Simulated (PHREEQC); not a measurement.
PHREEQC input (ion-association model, phreeqc.dat):

```
SOLUTION 1
  temp 25
  units mol/kgw
  pH 7 charge
  N(5) 0.002
  Cu(2) 0.001
  S(6) 8.7e-05
  B 3.8e-05
END
```

Output (species under 1e-08 mol/kgw left out):

```
Initial solution 1.

-----------------------------Solution composition------------------------------

	Elements           Molality       Moles

	B                 3.800e-05   3.800e-05
	Cu(2)             1.000e-03   1.000e-03
	N(5)              2.000e-03   2.000e-03
	S(6)              8.700e-05   8.700e-05

----------------------------Description of solution----------------------------

                                       pH  =   3.787      Charge balance
                                       pe  =   4.000
    Specific Conductance (µS/cm,  25°C)  = 306
                        Density (g/cm³)  =   0.99721
                               Volume (L)  =   1.00300
                        Activity of water  =   1.000
                 Ionic strength (mol/kgw)  =   3.221e-03
                       Mass of water (kg)  =   1.000e+00
                 Total alkalinity (eq/kg)  =  -1.740e-04
                       Temperature (°C)  =  25.00
                  Electrical balance (eq)  =   1.359e-14
 Percent error, 100*(Cat-|An|)/(Cat+|An|)  =   0.00
                               Iterations  =  10
                                  Total H  = 1.110127e+02
                                  Total O  = 5.551268e+01

----------------------------Distribution of species----------------------------

                                               Log       Log       Log    mole V
   Species          Molality    Activity  Molality  Activity     Gamma  cm³/mol

   H+              1.730e-04   1.634e-04    -3.762    -3.787    -0.025      0.00
   H2O             5.551e+01   9.999e-01     1.744    -0.000     0.000     18.07
B             3.800e-05
   H3BO3           3.800e-05   3.803e-05    -4.420    -4.420     0.000     39.23
Cu(2)         1.000e-03
   Cu+2            9.904e-04   7.793e-04    -3.004    -3.108    -0.104    -26.53
   CuSO4           9.523e-06   9.530e-06    -5.021    -5.021     0.000     13.09
   CuOH+           5.073e-08   4.768e-08    -7.295    -7.322    -0.027     (0)
N(5)          2.000e-03
   NO3-            2.000e-03   1.878e-03    -2.699    -2.726    -0.027     29.51
S(6)          8.700e-05
   SO4-2           7.646e-05   5.990e-05    -4.117    -4.223    -0.106     14.61
   CuSO4           9.523e-06   9.530e-06    -5.021    -5.021     0.000     13.09
   HSO4-           1.013e-06   9.518e-07    -5.995    -6.021    -0.027     40.30

------------------------------Saturation indices-------------------------------

  Phase               SI** log IAP   log K(298 K,   1 atm)

  H2(g)           -15.62    -18.72   -3.10  H2
  H2O(g)           -1.50     -0.00    1.50  H2O
  O2(g)           -52.04    -54.93   -2.89  O2

**For a gas, SI = log10(fugacity). Fugacity = pressure * phi / 1 atm.
  For ideal gases, phi = 1.
```

Precipitation was switched off in this run. Rows of some solids may be left out of the saturation table. The pe isn't typed and stays at its default of 4, so the indices of metals, sulfur and redox gases mean little.
